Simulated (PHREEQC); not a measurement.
Part of a PHREEQC output (ion-association model, phreeqc.dat) (species under 1e-09 mol/kgw left out):

```
Initial solution 1.

-----------------------------Solution composition------------------------------

	Elements           Molality       Moles

	Cl                4.110e-02   4.110e-02
	Cu(2)             1.200e-02   1.200e-02
	Fe(3)             5.700e-03   5.700e-03
	S(6)              3.200e-05   3.200e-05

----------------------------Description of solution----------------------------

                                       pH  =   2.565      Charge balance
                                       pe  =   4.000
    Specific Conductance (µS/cm,  20°C)  = 4012
                        Density (g/cm³)  =   1.00038
                               Volume (L)  =   1.00222
                        Activity of water  =   0.999
                 Ionic strength (mol/kgw)  =   6.316e-02
                       Mass of water (kg)  =   1.000e+00
                 Total alkalinity (eq/kg)  =  -1.146e-02
                       Temperature (°C)  =  20.00
                  Electrical balance (eq)  =   1.472e-12
 Percent error, 100*(Cat-|An|)/(Cat+|An|)  =   0.00
                               Iterations  =  10
                                  Total H  = 1.110188e+02
                                  Total O  = 5.550951e+01

----------------------------Distribution of species----------------------------

                                               Log       Log       Log    mole V
   Species          Molality    Activity  Molality  Activity     Gamma  cm³/mol

   H+              3.223e-03   2.725e-03    -2.492    -2.565    -0.073      0.00
   H2O             5.551e+01   9.990e-01     1.744    -0.000     0.000     18.05
Cl            4.110e-02
   Cl-             3.975e-02   3.181e-02    -1.401    -1.497    -0.097     18.10
   FeCl+2          7.659e-04   3.342e-04    -3.116    -3.476    -0.360     (0)
   CuCl+           4.389e-04   3.522e-04    -3.358    -3.453    -0.096      2.24
   FeCl2+          6.865e-05   5.579e-05    -4.163    -4.253    -0.090     (0)
   CuCl2           5.611e-06   5.694e-06    -5.251    -5.245     0.006     24.79
   FeCl3           1.749e-07   1.775e-07    -6.757    -6.751     0.006     (0)
Cu(2)         1.200e-02
   Cu+2            1.155e-02   5.277e-03    -1.937    -2.278    -0.340    -26.05
   CuCl+           4.389e-04   3.522e-04    -3.358    -3.453    -0.096      2.24
   CuCl2           5.611e-06   5.694e-06    -5.251    -5.245     0.006     24.79
   CuSO4           3.805e-06   3.861e-06    -5.420    -5.413     0.006     12.42
   CuOH+           2.411e-08   1.935e-08    -7.618    -7.713    -0.096     (0)
Fe(3)         5.700e-03
   Fe+3            1.856e-03   4.088e-04    -2.731    -3.388    -0.657     (0)
   FeOH+2          1.644e-03   7.175e-04    -2.784    -3.144    -0.360     (0)
   FeCl+2          7.659e-04   3.342e-04    -3.116    -3.476    -0.360     (0)
   Fe2(OH)2+4      5.067e-04   1.709e-05    -3.295    -4.767    -1.472     (0)
   Fe(OH)2+        8.796e-05   7.183e-05    -4.056    -4.144    -0.088     (0)
   Fe3(OH)4+5      8.180e-05   4.101e-07    -4.087    -6.387    -2.300     (0)
   FeCl2+          6.865e-05   5.579e-05    -4.163    -4.253    -0.090     (0)
   FeSO4+          1.829e-05   1.487e-05    -4.738    -4.828    -0.090     (0)
   FeHSO4+2        2.545e-07   1.091e-07    -6.594    -6.962    -0.368     (0)
   FeCl3           1.749e-07   1.775e-07    -6.757    -6.751     0.006     (0)
   Fe(OH)3         2.679e-09   2.718e-09    -8.572    -8.566     0.006     (0)
   Fe(SO4)2-       1.463e-09   1.183e-09    -8.835    -8.927    -0.092     (0)
S(6)          3.200e-05
   FeSO4+          1.829e-05   1.487e-05    -4.738    -4.828    -0.090     (0)
   SO4-2           8.554e-06   3.711e-06    -5.068    -5.430    -0.363     14.59
   CuSO4           3.805e-06   3.861e-06    -5.420    -5.413     0.006     12.42
   HSO4-           1.092e-06   8.835e-07    -5.962    -6.054    -0.092     40.10
   FeHSO4+2        2.545e-07   1.091e-07    -6.594    -6.962    -0.368     (0)
   Fe(SO4)2-       1.463e-09   1.183e-09    -8.835    -8.927    -0.092     (0)

------------------------------Saturation indices-------------------------------

  Phase               SI** log IAP   log K(293 K,   1 atm)

  Fe(OH)3(a)       -0.59      4.30    4.89  Fe(OH)3
  Goethite          5.12      4.30   -0.82  FeOOH
  H2(g)           -13.17    -16.26   -3.09  H2
  H2O(g)           -1.63     -0.00    1.63  H2O
  Hematite         12.23      8.61   -3.62  Fe2O3
  O2(g)           -58.65    -61.51   -2.85  O2

**For a gas, SI = log10(fugacity). Fugacity = pressure * phi / 1 atm.
  For ideal gases, phi = 1.
```

**Question.** What share of the Cl does its main species hold, and what mean charge does dissolved Cl carry?

**Answer.** Cl- holds 97 % of the Cl; over all its species the charge per Cl is -0.92.

Precipitation was switched off in this run. Examples of supersaturated solids here: Hematite (slow to form), Goethite (slow to form). Others may be too. Species that the database lacks are ignored. Rows of some solids may be left out of the saturation table. The pe isn't typed and stays at its default of 4, so the indices of metals, sulfur and redox gases mean little. The printed conductance leaves out ions that have no diffusion coefficient in the database.
